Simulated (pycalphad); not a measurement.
All values are pycalphad results on the COST 507 light-alloy database (1999) (1 atm), not direct measurements. The database dates from 1999; later assessments differ in places, in temperatures and in the compounds included. Amounts are mole fractions of atoms. Kinetics are ignored, which matters at the lower temperatures.

Problem. Give the equilibrium state of Hf-12.37C (at.%) at 525 K.

Solution. hcp, fraction 0.697, with 1.3 C at.%; fcc, fraction 0.303, with 37.8 C at.%.

Problem. Give the equilibrium state of Hf-12.37C (at.%) at 2850 K.

Solution. liquid, fraction 0.819, with 7.5 C at.%; fcc, fraction 0.181, with 34.3 C at.%.

The fcc model also describes the rock-salt carbide or nitride (TiC, TiN, HfC).
